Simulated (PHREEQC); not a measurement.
Solution (25 °C): 0.0021 mol Pb(NO3)2, 0.042 mol H3AsO4 and 0.061 mol NaH2PO4 per kg of water. Closed to the air; pH follows from the charge balance.

Model: ion-association model, wateq4f.dat, run in PHREEQC.

No solid was allowed to form.

Problem. Estimate the pH.

Solution. pH 2.37.

Problem. In which forms is N present?

Solution. NO3- 99 %, PbNO3+ 1.2 % of the N.

Saturation is exceeded, for instance for Hxypyromorphite; the values hold only as long as no solid forms. H3PO4, which wateq4f.dat lacks, is added to it with the constant of phreeqc.dat. The database has no phosphate complexes of Pb. The database has no arsenate complexes of Pb.
